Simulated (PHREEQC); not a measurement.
**City or well water: speciation**

Model water analysis in mg/L, 75 °C, pH 8.13, pe 3:

```csv
constituent,mg/L
Na,9.28
K,2.9
Ca,6.6
Mg,14.8
Cl,8.03
S(6) as SO4,20.3
Alkalinity as HCO3,84.5
Ba,2.75
Sr,0.0266
Mn(2),0.146
Si as SiO2,0.028
Li,0.183
```

Valence states are taken as typed.

Computed with PHREEQC (ion-association model, phreeqc.dat).

This is a speciation only: nothing precipitates in the calculation.

Problem. What ionic strength, charge-balance error does the model give?

Solution. ionic strength 0.00280 mol/kgw; charge-balance error 1.6 %.

Problem. In which forms is Si present?

Solution. H4SiO4 93 %, H3SiO4- 7.1 % of the Si.

Examples of supersaturated solids here: Barite, Rhodochrosite. Others may be too. Species that the database lacks are ignored. Constants without temperature data keep their 25 °C values here.
